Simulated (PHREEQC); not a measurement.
# Brine

Consider water at 25 °C with 0.072 mol Na2CO3, 0.0082 mol MgSO4 and 0.0033 mol NaCl per kg of water. Closed to the air; pH follows from the charge balance.

All values are PHREEQC results (Pitzer model, pitzer.dat), not measurements.

### Question
Give the saturation index SI = log(IAP/K) of Brucite (Mg(OH)2), Thenardite (Na2SO4), before anything precipitates. Which could form?

### Answer
Brucite +1.98; Thenardite -4.38. Supersaturated: Brucite. (pH 11.24.)

A positive SI says that a solid can form, not how fast.
